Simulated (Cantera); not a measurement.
Input: 1 mol CHF3, 0.021 mol Si, equilibrated at 675 °C and 0.133 bar.

Cantera equilibrium calculation (NASA polynomials, part measured and part estimated; ideal gas, pure solids and liquids). Gases not in the tables: C2F6 and larger saturated fluorocarbons. Equilibrium is a limit: real reactors are often held back by kinetics, nucleation or transport.

| species | before | after |
|---|---|---|
| HF | 0.667 | 0.667 |
| CF4 | 0.319 | 0.315 |
| SiF4 | 0.0140 | 0.0180 |
| C(graphite), mol | 0.521 | 0.527 |
Gas species are given as mole fractions.

Name the change that produced these shifts.
A) Si from 0.021 to 0.25 mol
B) Si from 0.021 to 0.027 mol
C) CHF3 replaced by CH3F
D) Si from 0.021 to 1.8 mol

B, Si from 0.021 to 0.027 mol
